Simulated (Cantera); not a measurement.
What does this Cantera script print?

```python
import numpy as np
import cantera as ct

gas_names = """
    C CCL CCLF3 CCL2 CCL2F2 CCL3 CCL3F CCL4 CF CF2 CF3 CF4 CH CHCL CHCLF2 CHCL2F CHCL3 CHF3 CH2 CH2CLF
    CH2CL2 CH2F2 CH3 CH3CL CH3F CH4 C2 C2CL2 C2CL4 C2CL6 C2F2 C2F4 C2H C2HCL C2HF C2H2,acetylene
    C2H2,vinylidene C2H3,vinyl C2H4 C2H5 C2H6 C3 C3H3,propargyl C3H4,allene C3H4,propyne C3H4,cyclo-
    C3H5,allyl C3H6,propylene C3H6,cyclo- C3H7,n-propyl C3H7,i-propyl C3H8 C4 C4H2 C4H4,1,3-cyclo-
    C4H6,butadiene C4H6,2-butyne C4H6,cyclo- C4H8,1-butene C4H8,cis2-buten C4H8,tr2-butene
    C4H8,isobutene C4H8,cyclo- C4H9,n-butyl C4H9,i-butyl C4H9,s-butyl C4H9,t-butyl C4H10,isobutane
    C4H10,n-butane C5 C5H6,1,3cyclo- C5H8,cyclo- C5H10,1-pentene C5H10,cyclo- C5H11,pentyl
    C5H11,t-pentyl C5H12,n-pentane C5H12,i-pentane CH3C(CH3)2CH3 C6H2 C6H5,phenyl C6H6 C6H10,cyclo-
    C6H12,1-hexene C6H12,cyclo- C6H13,n-hexyl C7H7,benzyl C7H8 C7H14,1-heptene C7H15,n-heptyl
    C7H16,n-heptane C8H8,styrene C8H10,ethylbenz C8H16,1-octene C8H17,n-octyl C8H18,isooctane
    C8H18,n-octane C9H19,n-nonyl C10H8,naphthale C10H21,n-decyl C12H9,o-bipheny C12H10,bipheny CL CLF
    CLF3 CL2 F F2 H HCL HF H2 H2F2 H3F3 H4F4 H5F5 H6F6 H7F7
""".split()
cond_names = """
    C(gr) C6H6(L) C7H8(L) C8H18(L),n-octa
""".split()


def load(file, names, dense=False):
    # The tables refer to 1 bar. Condensed volumes are neglected.
    table = {s.name: s for s in ct.Species.list_from_file(file)}
    out = []
    for n in names:
        d = dict(table[n].input_data)
        d["thermo"] = dict(d["thermo"], **{"reference-pressure": 1e5})
        if dense:
            d["equation-of-state"] = {"model": "constant-volume", "density": "1e6 g/cm^3"}
        out.append(ct.Species.from_dict(d))
    return out


gas = ct.Solution(thermo="ideal-gas", species=load("nasa_gas.yaml", gas_names))
cond = {s.name: ct.Solution(thermo="fixed-stoichiometry", species=[s], name=s.name)
        for s in load("nasa_condensed.yaml", cond_names, dense=True)}
atoms = {
    'CCl4': {'C': 1, 'CL': 4},
    'F2': {'F': 2},
    'H2': {'H': 2},
}
top_T = {'C(gr)': 4500}  # K; cautious upper limits of use, not melting points


def equilibrate(T, P, feed):
    n = {}
    for name, mol in feed.items():
        for a, k in atoms[name].items():
            n[a] = n.get(a, 0.0) + k * mol
    gas.TPX = T, P, n
    mass = sum(n.values()) * gas.mean_molecular_weight
    gas.equilibrate("TP")
    valid = [c for c in cond.values() if c.min_temp <= T <= top_T.get(c.name, c.max_temp)]
    mix = ct.Mixture([(gas, mass / gas.mean_molecular_weight)] + [(c, 0.0) for c in valid])
    mix.T, mix.P = T, P
    mix.equilibrate("TP", solver="vcs", rtol=1e-11, max_steps=5000)
    return mix


results = []
feed = {'CCl4': 1, 'F2': 0.16, 'H2': 3.5}  # mol
P = 190  # Pa
for T in [673, 873, 1073, 1273, 1473, 1673, 1873, 2073, 2273, 2473, 2673]:
    mix = equilibrate(T, P, feed)
    results.append((T, P, feed, dict(zip(mix.species_names, mix.species_moles))))
    x = sorted(zip(gas.X, gas.species_names), reverse=True)
    print(f"T = {T:g} K  P = {P:g} Pa  gas = {mix.phase_moles(0):.4g} mol")
    print("   x: " + "  ".join(f"{s} {v:.3e}" for v, s in x if v > 1e-06))
    print("   condensed (mol): " + ("  ".join(f"{mix.phase(i).name} {mix.phase_moles(i):.4g}"
          for i in range(1, mix.n_phases) if mix.phase_moles(i) > 1e-12) or "none"))
```

Output:

```
T = 673 K  P = 190 Pa  gas = 5.651 mol
   x: HCL 7.078e-01  H2 2.340e-01  HF 5.663e-02  CH4 1.587e-03
   condensed (mol): C(gr) 0.991
T = 873 K  P = 190 Pa  gas = 5.66 mol
   x: HCL 7.067e-01  H2 2.367e-01  HF 5.654e-02  CH4 4.776e-05
   condensed (mol): C(gr) 0.9997
T = 1073 K  P = 190 Pa  gas = 5.66 mol
   x: HCL 7.067e-01  H2 2.367e-01  HF 5.654e-02  CH4 4.893e-06
   condensed (mol): C(gr) 1
T = 1273 K  P = 190 Pa  gas = 5.66 mol
   x: HCL 7.067e-01  H2 2.368e-01  HF 5.654e-02  CL 2.019e-05  H 7.960e-06  CH4 1.000e-06
   condensed (mol): C(gr) 1
T = 1473 K  P = 190 Pa  gas = 5.661 mol
   x: HCL 7.062e-01  H2 2.368e-01  HF 5.652e-02  CL 3.414e-04  H 1.412e-04  C2H2,acetylene 1.541e-06
   condensed (mol): C(gr) 1
T = 1673 K  P = 190 Pa  gas = 5.672 mol
   x: HCL 7.023e-01  H2 2.371e-01  HF 5.642e-02  CL 2.943e-03  H 1.272e-03  C2H2,acetylene 1.351e-05
   condensed (mol): C(gr) 0.9998
T = 1873 K  P = 190 Pa  gas = 5.726 mol
   x: HCL 6.829e-01  H2 2.382e-01  HF 5.589e-02  CL 1.569e-02  H 7.226e-03  C2H2,acetylene 7.433e-05  CL2 2.422e-06
   condensed (mol): C(gr) 0.9991
T = 2073 K  P = 190 Pa  gas = 5.914 mol
   x: HCL 6.199e-01  H2 2.397e-01  CL 5.639e-02  HF 5.410e-02  H 2.954e-02  C2H2,acetylene 2.938e-04  CL2 6.476e-06  C2HCL 3.773e-06  F 3.649e-06
   condensed (mol): C(gr) 0.9965
T = 2273 K  P = 190 Pa  gas = 6.406 mol
   x: HCL 4.844e-01  H2 2.319e-01  CL 1.400e-01  H 9.281e-02  HF 4.993e-02  C2H2,acetylene 8.743e-04  F 2.180e-05  C2H 1.475e-05  C2HCL 1.396e-05  CL2 1.086e-05  C3 5.311e-06  C 2.823e-06  C4H2 1.348e-06
   condensed (mol): C(gr) 0.9883
T = 2473 K  P = 190 Pa  gas = 7.395 mol
   x: HCL 2.954e-01  CL 2.454e-01  H 2.232e-01  H2 1.904e-01  HF 4.317e-02  C2H2,acetylene 1.836e-03  C3 1.711e-04  C2H 1.459e-04  F 9.849e-05  C 6.019e-05  C2HCL 3.124e-05  C2 1.568e-05  CL2 1.117e-05  C4H2 7.304e-06  CF 2.957e-06  CH 1.478e-06  C2H2,vinylidene 1.305e-06
   condensed (mol): C(gr) 0.9654
T = 2673 K  P = 190 Pa  gas = 8.869 mol
   x: H 3.934e-01  CL 3.202e-01  HCL 1.307e-01  H2 1.119e-01  HF 3.566e-02  C3 3.225e-03  C2H2,acetylene 2.392e-03  C2H 8.497e-04  C 8.089e-04  F 3.992e-04  C2 3.072e-04  C2HCL 4.163e-05  CF 2.140e-05  C4H2 2.122e-05  C5 1.942e-05  CH 9.707e-06  CL2 7.491e-06  C4 3.847e-06  CCL 3.762e-06  C2H2,vinylidene 3.217e-06  CH2 1.275e-06
   condensed (mol): C(gr) 0.8412
```

Equilibrium computed with Cantera from the NASA thermochemical tables; the gas is ideal and each condensed phase is pure.
